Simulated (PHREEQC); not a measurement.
Consider water at 25 °C with 0.057 mol/kgw H2SO4 and 0.22 mol/kgw Na2SO4. Closed to the air; pH follows from the charge balance.

The numbers come from PHREEQC with the Pitzer model, pitzer.dat.

Question: Give the saturation index SI = log(IAP/K) of Mirabilite (Na2SO4:10H2O), Thenardite (Na2SO4), before anything precipitates. Which could form?

Answer: Mirabilite -1.58; Thenardite -2.47. All of them are undersaturated. (pH 1.67.)
